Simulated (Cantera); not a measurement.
Input (Python, Cantera) and output of one run.

```python
import numpy as np
import cantera as ct

gas_names = """
    NO2 Li N2
""".split()
cond_names = """
    Li2O(s) Li2O(L)
""".split()


# ... load() reads the species with a 1 bar reference pressure and builds the phases ...
species = {s.name: s for s in load("nasa_gas.yaml", gas_names) + load("nasa_condensed.yaml", cond_names)}
# Each term lists the table entries of one substance; the one whose range holds T is used.
reactions = {
    '2 NO2(g) + 8 Li(g) = N2(g) + 4 Li2O':
        [(-2, ['NO2']), (-8, ['Li']), (1, ['N2']), (4, ['Li2O(s)', 'Li2O(L)'])],
}


def pick(names, T):
    return next(species[n] for n in names if species[n].thermo.min_temp <= T <= species[n].thermo.max_temp)


results = []
for label, terms in reactions.items():
    print(label)
    print("     T/K   dH/kJ  dS/(J/K)   dG/kJ   log10 K")
    for T in [300, 600, 700, 800, 900, 1000]:
        used = [(nu, pick(names, T)) for nu, names in terms]
        dH = sum(nu * s.thermo.h(T) for nu, s in used) / 1e6
        dS = sum(nu * s.thermo.s(T) for nu, s in used) / 1e3
        dG = dH - T * dS / 1e3
        logK = -dG * 1e6 / (ct.gas_constant * T * np.log(10))
        results.append((label, T, dH, dS, dG, logK, [s.name for _, s in used]))
        print(f"{T:8g} {dH:8.1f} {dS:8.1f} {dG:8.1f} {logK:8.2f}")
```

It prints:

```
2 NO2(g) + 8 Li(g) = N2(g) + 4 Li2O
     T/K   dH/kJ  dS/(J/K)   dG/kJ   log10 K
     300  -3737.6  -1247.2  -3363.4   585.61
     600  -3724.5  -1219.5  -2992.8   260.54
     700  -3717.3  -1208.4  -2871.4   214.27
     800  -3709.2  -1197.5  -2751.2   179.63
     900  -3700.1  -1186.8  -2631.9   152.75
    1000  -3690.0  -1176.3  -2513.8   131.30
```

Source: NASA polynomial tables (part measured, part estimated), evaluated in Cantera. Condensed species are held in their standard states even where they would react or evaporate.
